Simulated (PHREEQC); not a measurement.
Part of a PHREEQC output (ion-association model, phreeqc.dat) (species under 1e-09 mol/kgw left out):

```
Initial solution 1.

-----------------------------Solution composition------------------------------

	Elements           Molality       Moles

	Cl                8.100e-04   8.100e-04
	F                 7.000e-03   7.000e-03
	Na                2.700e-03   2.700e-03
	Si                5.900e-06   5.900e-06

----------------------------Description of solution----------------------------

                                       pH  =   2.981      Charge balance
                                       pe  =   4.000
    Specific Conductance (µS/cm,  20°C)  = 632
                        Density (g/cm³)  =   0.99838
                               Volume (L)  =   1.00186
                        Activity of water  =   1.000
                 Ionic strength (mol/kgw)  =   3.811e-03
                       Mass of water (kg)  =   1.000e+00
                 Total alkalinity (eq/kg)  =  -5.110e-03
                       Temperature (°C)  =  20.00
                  Electrical balance (eq)  =  -6.912e-19
 Percent error, 100*(Cat-|An|)/(Cat+|An|)  =  -0.00
                               Iterations  =  19
                                  Total H  = 1.110175e+02
                                  Total O  = 5.550622e+01

----------------------------Distribution of species----------------------------

                                               Log       Log       Log    mole V
   Species          Molality    Activity  Molality  Activity     Gamma  cm³/mol

   H+              1.109e-03   1.044e-03    -2.955    -2.981    -0.026      0.00
   H2O             5.551e+01   9.998e-01     1.744    -0.000     0.000     18.05
Cl            8.100e-04
   Cl-             8.100e-04   7.576e-04    -3.092    -3.121    -0.029     17.93
F             7.000e-03
   HF              3.935e-03   3.938e-03    -2.405    -2.405     0.000     12.26
   F-              2.941e-03   2.750e-03    -2.532    -2.561    -0.029     -1.36
   HF2-            4.258e-05   3.985e-05    -4.371    -4.400    -0.029     21.84
   SiF6-2          5.896e-06   4.541e-06    -5.229    -5.343    -0.113     42.34
   NaF             3.991e-06   3.995e-06    -5.399    -5.398     0.000      7.06
Na            2.700e-03
   Na+             2.696e-03   2.525e-03    -2.569    -2.598    -0.029     -1.72
   NaF             3.991e-06   3.995e-06    -5.399    -5.398     0.000      7.06
Si            5.900e-06
   SiF6-2          5.896e-06   4.541e-06    -5.229    -5.343    -0.113     42.34
   H4SiO4          3.654e-09   3.657e-09    -8.437    -8.437     0.000     52.53

------------------------------Saturation indices-------------------------------

  Phase               SI** log IAP   log K(293 K,   1 atm)

  Chalcedony       -4.83     -8.44   -3.61  SiO2
  H2(g)           -14.00    -17.09   -3.09  H2
  H2O(g)           -1.63     -0.00    1.63  H2O
  Halite           -7.28     -5.72    1.57  NaCl
  O2(g)           -56.99    -59.84   -2.85  O2
  Quartz           -4.38     -8.44   -4.06  SiO2
  SiO2(a)          -5.68     -8.44   -2.75  SiO2

**For a gas, SI = log10(fugacity). Fugacity = pressure * phi / 1 atm.
  For ideal gases, phi = 1.
```

### Question
What share of the F does its main species hold, and what mean charge does dissolved F carry?

### Answer
HF holds 56 % of the F; over all its species the charge per F is -0.43.

Precipitation was switched off in this run. SiF6-2 is the database's only silicon fluoride. Rows of some solids may be left out of the saturation table. The pe isn't typed and stays at its default of 4, so the indices of metals, sulfur and redox gases mean little.
